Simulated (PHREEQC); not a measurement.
Part of a PHREEQC output (ion-association model, phreeqc.dat) (species under 1e-09 mol/kgw left out):

```
Initial solution 1.

-----------------------------Solution composition------------------------------

	Elements           Molality       Moles

	F                 5.800e-03   5.800e-03
	P                 1.000e-02   1.000e-02
	Si                1.400e-06   1.400e-06

----------------------------Description of solution----------------------------

                                       pH  =   2.290      Charge balance
                                       pe  =   4.000
    Specific Conductance (µS/cm,  55°C)  = 3537
                        Density (g/cm³)  =   0.98631
                               Volume (L)  =   1.01500
                        Activity of water  =   1.000
                 Ionic strength (mol/kgw)  =   5.535e-03
                       Mass of water (kg)  =   1.000e+00
                 Total alkalinity (eq/kg)  =  -1.580e-02
                       Temperature (°C)  =  55.00
                  Electrical balance (eq)  =  -1.259e-18
 Percent error, 100*(Cat-|An|)/(Cat+|An|)  =  -0.00
                               Iterations  =  11
                                  Total H  = 1.110482e+02
                                  Total O  = 5.554622e+01

----------------------------Distribution of species----------------------------

                                               Log       Log       Log    mole V
   Species          Molality    Activity  Molality  Activity     Gamma  cm³/mol

   H+              5.535e-03   5.132e-03    -2.257    -2.290    -0.033      0.00
   H2O             5.551e+01   9.996e-01     1.744    -0.000     0.000     18.28
F             5.800e-03
   HF              5.349e-03   5.356e-03    -2.272    -2.271     0.001     13.45
   F-              4.283e-04   3.933e-04    -3.368    -3.405    -0.037     -1.59
   HF2-            1.003e-05   9.219e-06    -4.999    -5.035    -0.037     22.68
   SiF6-2          4.283e-07   3.081e-07    -6.368    -6.511    -0.143     43.24
P             1.000e-02
   H2PO4-          5.096e-03   4.696e-03    -2.293    -2.328    -0.035     32.41
   H3PO4           4.904e-03   4.911e-03    -2.309    -2.309     0.001     48.54
   HPO4-2          9.201e-08   6.620e-08    -7.036    -7.179    -0.143      5.29
Si            1.400e-06
   H4SiO4          9.717e-07   9.730e-07    -6.012    -6.012     0.001     50.28
   SiF6-2          4.283e-07   3.081e-07    -6.368    -6.511    -0.143     43.24

------------------------------Saturation indices-------------------------------

  Phase               SI** log IAP   log K(328 K,   1 atm)

  Chalcedony       -2.78     -6.01   -3.23  SiO2
  H2(g)           -12.71    -15.85   -3.14  H2
  H2O(g)           -0.81     -0.00    0.81  H2O
  O2(g)           -48.84    -51.89   -3.05  O2
  Quartz           -2.43     -6.01   -3.58  SiO2
  SiO2(a)          -3.52     -6.01   -2.49  SiO2

**For a gas, SI = log10(fugacity). Fugacity = pressure * phi / 1 atm.
  For ideal gases, phi = 1.
```

Problem. What share of the F does its main species hold, and what mean charge does dissolved F carry?

Solution. HF holds 92 % of the F; over all its species the charge per F is -0.08.

This is a speciation only: nothing precipitates in the calculation. Away from 25 °C the constants follow the database's enthalpies or fits; those with neither stay at their 25 °C values. SiF6-2 is the database's only silicon fluoride. Rows of some solids may be left out of the saturation table. The pe isn't typed and stays at its default of 4, so the indices of metals, sulfur and redox gases mean little. Solids whose constants lack an enthalpy keep their 25 °C log K in the table.
